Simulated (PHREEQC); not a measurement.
Part of a PHREEQC output (ion-association model, phreeqc.dat) (species under 1e-09 mol/kgw left out):

```
Initial solution 1.

-----------------------------Solution composition------------------------------

	Elements           Molality       Moles

	F                 2.386e-02   2.386e-02
	Na                4.200e-03   4.200e-03
	Si                1.100e-04   1.100e-04

----------------------------Description of solution----------------------------

                                       pH  =   2.764      Charge balance
                                       pe  =   4.000
    Specific Conductance (µS/cm,  40°C)  = 1488
                        Density (g/cm³)  =   0.99256
                               Volume (L)  =   1.00808
                        Activity of water  =   1.000
                 Ionic strength (mol/kgw)  =   6.157e-03
                       Mass of water (kg)  =   1.000e+00
                 Total alkalinity (eq/kg)  =  -1.966e-02
                       Temperature (°C)  =  40.00
                  Electrical balance (eq)  =  -6.668e-18
 Percent error, 100*(Cat-|An|)/(Cat+|An|)  =  -0.00
                               Iterations  =  11
                                  Total H  = 1.110317e+02
                                  Total O  = 5.550622e+01

----------------------------Distribution of species----------------------------

                                               Log       Log       Log    mole V
   Species          Molality    Activity  Molality  Activity     Gamma  cm³/mol

   H+              1.858e-03   1.721e-03    -2.731    -2.764    -0.033      0.00
   H2O             5.551e+01   9.995e-01     1.744    -0.000     0.000     18.16
F             2.386e-02
   HF              1.697e-02   1.700e-02    -1.770    -1.770     0.001     13.06
   F-              5.440e-03   4.987e-03    -2.264    -2.302    -0.038     -1.29
   HF2-            3.876e-04   3.558e-04    -3.412    -3.449    -0.037     22.56
   SiF6-2          1.100e-04   7.867e-05    -3.959    -4.104    -0.146     43.29
   NaF             1.103e-05   1.105e-05    -4.957    -4.957     0.001      7.73
Na            4.200e-03
   Na+             4.189e-03   3.850e-03    -2.378    -2.415    -0.037     -0.77
   NaF             1.103e-05   1.105e-05    -4.957    -4.957     0.001      7.73
Si            1.100e-04
   SiF6-2          1.100e-04   7.867e-05    -3.959    -4.104    -0.146     43.29
   H4SiO4          1.429e-09   1.431e-09    -8.845    -8.844     0.001     51.03

------------------------------Saturation indices-------------------------------

  Phase               SI** log IAP   log K(313 K,   1 atm)

  Chalcedony       -5.46     -8.84   -3.39  SiO2
  H2(g)           -13.61    -16.74   -3.13  H2
  H2O(g)           -1.14     -0.00    1.14  H2O
  O2(g)           -51.31    -54.29   -2.98  O2
  Quartz           -5.07     -8.84   -3.77  SiO2
  SiO2(a)          -6.25     -8.84   -2.59  SiO2

**For a gas, SI = log10(fugacity). Fugacity = pressure * phi / 1 atm.
  For ideal gases, phi = 1.
```

### Question
What share of the F does its main species hold, and what mean charge does dissolved F carry?

### Answer
HF holds 71 % of the F; over all its species the charge per F is -0.25.

Precipitation was switched off in this run. Species that the database lacks are ignored. At this temperature some constants are extrapolated from 25 °C, and those without enthalpy data are left unchanged. SiF6-2 is the database's only silicon fluoride. Rows of some solids may be left out of the saturation table. The pe isn't typed and stays at its default of 4, so the indices of metals, sulfur and redox gases mean little. The printed conductance leaves out ions that have no diffusion coefficient in the database. Solids whose constants lack an enthalpy keep their 25 °C log K in the table.
